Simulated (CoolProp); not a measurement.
The fluid at 293.15 K and 3.85 MPa is throttled through a valve to 1.91 MPa with no heat exchange. The same conditions are run with several fluids, on thermodynamics alone (safety and materials aside).

Model: reference Helmholtz-energy equation of state of each fluid (1-butene: Lemmon 2005; isopentane: Lemmon 2006; trans-2-butene: Lemmon 2005; propane: Lemmon 2009; the fluoroketone C6F12O (FK-5-1-12): McLinden 2015), in CoolProp.

```
fluid                                temperature change (K)  final density (kg/m³)
-----------------------------------  ----------------------  ---------------------
1-butene                                               +0.6                    597
isopentane                                             +0.8                    622
trans-2-butene                                         +0.6                    606
propane                                                +0.2                    503
the fluoroketone C6F12O (FK-5-1-12)                    +0.5                   1620
```
